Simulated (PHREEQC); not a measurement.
3 g of hydrous ferric oxide (600 m²/g; 0.2 weak and 0.005 strong sites per Fe, Dzombak-Morel constants, diffuse double layer) in 1 kg of water with 0.05 mol/kgw of an inert sodium salt and 7.6e-05 mol/kgw CuSO4, at 25 °C; the pH is set by adding NaOH or the inert anion's acid. Oxygen alone is held at its pressure in air (log pO2 = -0.68). The system is closed to CO2. Precipitation was switched off in this run.

Base run: PHREEQC, ion-association model, wateq4f.dat. Each further column changes one thing. The table gives S sorbed (%).

```csv
pH,base,no electrostatic term (-no_edl),background salt from 0.05 to 0.005 mol/kgw,oxide from 3 to 15 g/kgw,0.014 mol/kgw BaCl2 added
3,100.0,0.8,100.0,100.0,99.8
3.5,100.0,0.8,100.0,100.0,99.8
4,100.0,0.8,100.0,100.0,99.7
4.5,99.9,0.8,100.0,100.0,99.6
5,99.8,0.8,100.0,99.9,99.0
5.5,99.2,0.9,99.9,99.8,97.0
6,96.7,0.9,99.4,99.3,90.1
6.5,85.6,1.0,95.7,96.8,69.5
7,51.6,1.1,74.6,84.1,33.4
7.5,14.5,1.3,27.2,44.5,8.5
8,2.3,1.4,4.2,10.1,1.5
8.5,0.3,1.2,0.5,1.5,0.4
9,0.0,0.8,0.1,0.2,0.1
```

The database's constant for dissolved Cu(OH)2 is higher than later reviews accept. The oxide is taken as insoluble; below pH 4 it would dissolve. In at least one series the solution becomes supersaturated in solids that the run did not let form, among them Barite.
